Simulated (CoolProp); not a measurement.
The fluid at 365.29 K and 0.66 MPa is compressed adiabatically to 1.05 MPa with isentropic efficiency 0.6. The same conditions are run with several fluids, on thermodynamics alone (safety and materials aside).

The numbers come from the reference Helmholtz-energy equation of state of each fluid (R1233zd(E): Akasaka 2022; R143a: Lemmon and Jacobsen 2000; R1123: Akasaka 2020; R1234ze(Z): Akasaka 2019; R410A: Lemmon 2003) in CoolProp. Blends and air are pseudo-pure fits.

```
fluid       work (kJ/kg)  final temperature (K)  final density (kg/m³)
----------  ------------  ---------------------  ---------------------
R1233zd(E)          15.4                  388.0                   52.1
R143a               26.8                  392.3                   29.0
R1123               28.2                  396.1                   27.4
R1234ze(Z)          17.8                  388.8                   44.7
R410A               31.8                  401.1                   24.0
```
